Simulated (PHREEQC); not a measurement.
# Acid rinse or clean: speciation

Consider water at 25 °C with 0.0024 mol/kgw HBr, 0.0054 mol/kgw AlCl3 and 0.0014 mol/kgw MgCl2. Closed to the air; pH follows from the charge balance.

The numbers come from PHREEQC with the ion-association model, phreeqc.dat.

Give the saturation index SI = log(IAP/K) of Gibbsite (Al(OH)3), Al(OH)3(a) (Al(OH)3), before anything precipitates. Which could form?

Gibbsite -2.91; Al(OH)3(a) -5.60. All of them are undersaturated. (pH 2.68.)

A positive SI says that a solid can form, not how fast.
